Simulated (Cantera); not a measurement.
What does this Cantera script print?

```python
import numpy as np
import cantera as ct

gas = ct.Solution("gri30.yaml")
gas.TPX = 725, 170000, {'C2H6': 1, 'O2': 4.38, 'N2': 16.4}
inlet = ct.Reservoir(gas, clone=True)
gas.equilibrate("HP")  # start burning
reactor = ct.IdealGasConstPressureReactor(gas, energy="on", clone=False)
exhaust = ct.Reservoir(gas, clone=True)
tau = [0.22, 0.09, 0.037, 0.015, 0.0063, 0.0026, 0.0011, 0.00044, 0.00018, 7.4e-05, 3e-05, 1.2e-05][0]
for a, b in ((inlet, reactor), (reactor, exhaust)):
    ct.MassFlowController(a, b, mdot=lambda t: reactor.mass / tau)
net = ct.ReactorNet([reactor])
show = ['C2H6', 'O2', 'CH2CO', 'OH', 'HCO']

rows = []
print(f"{'tau/s':>10s}{'T/K':>9s}" + "".join(f"{s:>11s}" for s in show))
for tau in [0.22, 0.09, 0.037, 0.015, 0.0063, 0.0026, 0.0011, 0.00044, 0.00018, 7.4e-05, 3e-05, 1.2e-05]:
    net.initial_time = 0.0
    net.advance(30 * tau)
    before = gas.X
    net.advance(40 * tau)
    drift = np.max(np.abs(gas.X - before) / (gas.X + 1e-9))
    rows.append([gas.T, *gas[show].X, drift])
    print(f"{tau:10.3e}{gas.T:9.1f}" + "".join(f"{x:11.3e}" for x in gas[show].X))
```

Output:

```
     tau/s      T/K       C2H6         O2      CH2CO         OH        HCO
 2.200e-01   2313.3  4.018e-08  3.792e-02  2.724e-08  5.098e-03  4.854e-09
 9.000e-02   2313.5  9.662e-08  3.855e-02  6.694e-08  5.223e-03  1.135e-08
 3.700e-02   2311.5  2.296e-07  3.935e-02  1.653e-07  5.449e-03  2.708e-08
 1.500e-02   2303.4  5.478e-07  4.022e-02  4.208e-07  5.863e-03  6.602e-08
 6.300e-03   2285.1  1.242e-06  4.120e-02  1.043e-06  6.541e-03  1.556e-07
 2.600e-03   2251.5  2.787e-06  4.256e-02  2.558e-06  7.521e-03  3.743e-07
 1.100e-03   2204.4  5.982e-06  4.429e-02  5.668e-06  8.562e-03  8.861e-07
 4.400e-04   2141.4  1.345e-05  4.663e-02  1.202e-05  9.471e-03  2.229e-06
 1.800e-04   2069.9  3.056e-05  4.962e-02  2.370e-05  9.891e-03  5.471e-06
 7.400e-05   1989.4  7.604e-05  5.425e-02  4.833e-05  9.518e-03  1.345e-05
 3.000e-05   1876.8  2.741e-04  6.522e-02  1.350e-04  7.139e-03  3.550e-05
 1.200e-05    725.0  4.591e-02  2.011e-01  7.142e-18  2.267e-22  2.308e-28
```

Detailed kinetics in Cantera: GRI-Mech 3.0 (53 species, 325 reactions).
